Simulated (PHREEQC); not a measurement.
0.013 g of hydrous ferric oxide (600 m²/g; 0.2 weak and 0.005 strong sites per Fe, Dzombak-Morel constants, diffuse double layer) in 1 kg of water with 0.3 mol/kgw of an inert sodium salt and 7.9e-05 mol Na2SO4, 3.7e-07 mol ZnSO4 and 7.2e-08 mol CuCl2, at 25 °C; the pH is set by adding NaOH or the inert anion's acid. Oxygen alone is held at its pressure in air (log pO2 = -0.68). The system is closed to CO2. No solid was allowed to form.

The series has 17 steps of pH, from 3 to 11.

Model: ion-association model, wateq4f.dat, run in PHREEQC.

**Question.** Near which pH is half of the Zn sorbed, and on which side is more sorbed?

**Answer.** Near pH 6.8, with more sorbed at higher pH.

**Question.** Near which pH is half of the Cu sorbed, and on which side is more sorbed?

**Answer.** Near pH 5.6, with more sorbed at higher pH.

Complexes and solids missing from the database can't appear. The database's constant for dissolved Cu(OH)2 is higher than later reviews accept. The oxide is taken as insoluble; below pH 4 it would dissolve.
